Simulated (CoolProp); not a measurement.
A simple Rankine cycle with 1-butene: condensing at 290.15 K, boiler at 1.11 MPa, turbine inlet 389.8 K, turbine efficiency 0.75, pump efficiency 0.7, no recuperator. Each further row changes one setting.

Values from CoolProp's reference Helmholtz-energy equation of state, Lemmon 2005. It is a short technical equation, of lower accuracy than the large ones.

| case | thermal efficiency (%) | net work (kJ/kg) | heat in (kJ/kg) | turbine exit temperature (K) | volume ratio over the turbine |
|---|---|---|---|---|---|
| as stated | 10.7 | 55.8 | 520 | (withheld) | 4.75 |
| turbine inlet 409.8 K | 10.7 | 60.0 | 561 | 367.6 | 4.70 |
| condensing temperature 282.15 K | (withheld) | 65.1 | 538 | 340.3 | 6.13 |
| boiler pressure 0.777 MPa | (withheld) | 45.4 | (withheld) | 357.8 | 3.28 |
| turbine efficiency 0.65 | (withheld) | (withheld) | 520 | (withheld) | (withheld) |

### Question
What belongs in the gaps?

### Answer

- as stated, turbine exit temperature (K): 346.7
- condensing temperature 282.15 K, thermal efficiency (%): 12.1
- boiler pressure 0.777 MPa, thermal efficiency (%): 8.6
- boiler pressure 0.777 MPa, heat in (kJ/kg): 529
- turbine efficiency 0.65, thermal efficiency (%): 9.3
- turbine efficiency 0.65, net work (kJ/kg): 48.1
- turbine efficiency 0.65, turbine exit temperature (K): 351.1
- turbine efficiency 0.65, volume ratio over the turbine: 4.82
